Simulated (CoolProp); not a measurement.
CHF3 (R23) at 324.33 K and 0.663 MPa is throttled through a valve to 0.0831 MPa with no heat exchange. Each further row changes one setting.

Computed with CoolProp (reference Helmholtz-energy equation of state, Penoncello 2003).

```csv
case,temperature change (K),final density (kg/m³)
as stated,-6.0,2.21
outlet pressure 0.0249 MPa,-6.6,0.661
outlet pressure 0.108 MPa,-5.7,2.87
```
